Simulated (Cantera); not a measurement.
Source: NASA polynomial tables (part measured, part estimated), evaluated in Cantera. Values are per mole of reaction as written; species without (g) are pure solids or liquids, kept so even where they would boil at 1 bar.

Between 1823 and 2323 K, where is each reaction favourable under standard conditions?
- 2 NO(g) + TiO₂ = Ti + 2 NO₂(g)


- 2 NO(g) + TiO₂ = Ti + 2 NO₂(g): ΔG° is 776 kJ at 1823 K and 766 kJ at 2323 K; it stays positive (K < 1). ΔH° is 773 kJ and ΔS° 3 J/K at 2323 K.
